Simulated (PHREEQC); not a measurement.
Predominance of Cd at 25 °C: total Cd 4e-05 mol/kgw, in an inert sodium salt; pH is set by adding NaOH or an inert acid, and the ionic strength runs from 0.10 to 0.63 mol/kgw over the map. No CO2 enters from the air. The second axis is log10 of total C(4) in mol/kgw; Cd is present as Cd, under 0.21 atm of O2. Solids allowed: Cd(OH)2, Otavite. Others were left out.  Each point names the form that holds most of the Cd.

Model: ion-association model, wateq4f.dat, run in PHREEQC.

```
log total C(4) | pH from 1 to 13 in steps of 1
    -1 | a  a  a  a  a  b  b  b  b  b  b  c  c
 -1.42 | a  a  a  a  a  b  b  b  b  b  b  c  c
 -1.83 | a  a  a  a  a  b  b  b  b  b  b  c  c
 -2.25 | a  a  a  a  a  a  b  b  b  b  b  c  c
 -2.67 | a  a  a  a  a  a  b  b  b  b  b  c  c
 -3.08 | a  a  a  a  a  a  b  b  b  b  c  c  c
  -3.5 | a  a  a  a  a  a  a  b  b  b  c  c  c
 -3.92 | a  a  a  a  a  a  a  b  b  b  c  c  c
 -4.33 | a  a  a  a  a  a  a  a  b  b  c  c  c
 -4.75 | a  a  a  a  a  a  a  a  a  c  c  c  c
 -5.17 | a  a  a  a  a  a  a  a  a  c  c  c  c
 -5.58 | a  a  a  a  a  a  a  a  a  c  c  c  c
    -6 | a  a  a  a  a  a  a  a  a  c  c  c  c
```

Key: a = Cd+2, b = Otavite (solid), c = Cd(OH)2 (solid).

Phases and species missing from the database can't appear, and slow reactions may keep a real system off this map.
